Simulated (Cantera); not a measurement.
## Fluorocarbon and chlorocarbon gases: c-C₄F₈ + H₂

Input: 1 mol c-C₄F₈, 0.15 mol H₂, equilibrated at 0.100 bar.

Method: chemical equilibrium by Gibbs-energy minimisation in Cantera with the NASA 1993 tables (ideal gas, pure condensed phases). Candidate condensed phases: C, C₆H₆, C₇H₈, C₈H₁₈; 95 gas species. The feed counts by its element totals alone. The tables' values for C₂F₄ are old estimates; treat these amounts as uncertain. Gases not in the tables: C₂F₆ and larger saturated fluorocarbons. Equilibrium is a limit: real reactors are often held back by kinetics, nucleation or transport.

```
T (K)   x CF₄    x CF₂       x F    x HF     x CF₃      x CF   x C₂F₂   x C₂F₄  n C(graphite)
-----  ------  -------  --------  ------  --------  --------  -------  -------  -------------
1723    0.862  0.00226  0.000286   0.135  0.000523   2.68e-7  2.40e-9  3.55e-7           2.07
1798    0.859  0.00505  0.000719   0.134   0.00101   1.09e-6  9.90e-9  7.91e-7           2.07
1873    0.852   0.0106   0.00168   0.134   0.00183   3.97e-6  3.63e-8  1.65e-6           2.06
1948    0.839   0.0208   0.00366   0.133   0.00316   1.30e-5  1.20e-7  3.22e-6           2.05
2023    0.817   0.0385   0.00750   0.131   0.00518   3.90e-5  3.60e-7  5.90e-6           2.03
2098    0.781   0.0675    0.0146   0.129   0.00806  0.000107  9.87e-7  1.02e-5           2.00
2173    0.725    0.112    0.0268   0.124    0.0119  0.000272  2.48e-6  1.63e-5           1.95
2248    0.644    0.175    0.0467   0.118    0.0164  0.000639  5.72e-6  2.41e-5           1.87
2323    0.536    0.255    0.0771   0.109    0.0211   0.00140  1.20e-5  3.23e-5           1.76
2398    0.408    0.346     0.120  0.0982    0.0246   0.00283  2.30e-5  3.84e-5           1.61
2473    0.275    0.430     0.177  0.0865    0.0258   0.00531  3.94e-5  3.95e-5           1.45
2548    0.162    0.486     0.244  0.0757    0.0238   0.00920  6.03e-5  3.44e-5           1.30
2623   0.0825    0.500     0.316  0.0670    0.0194    0.0148  8.26e-5  2.55e-5           1.24
```
x: gas mole fraction; n: condensed amount in mol.

From 1723 K to 2623 K the condensed part is C(graphite). The main C-bearing gas is CF₄ at 1723 K and CF₂ at 2623 K. The share of C in condensed phases is highest at 1723 K (51.8 %) and lowest at 2623 K (30.9 %).
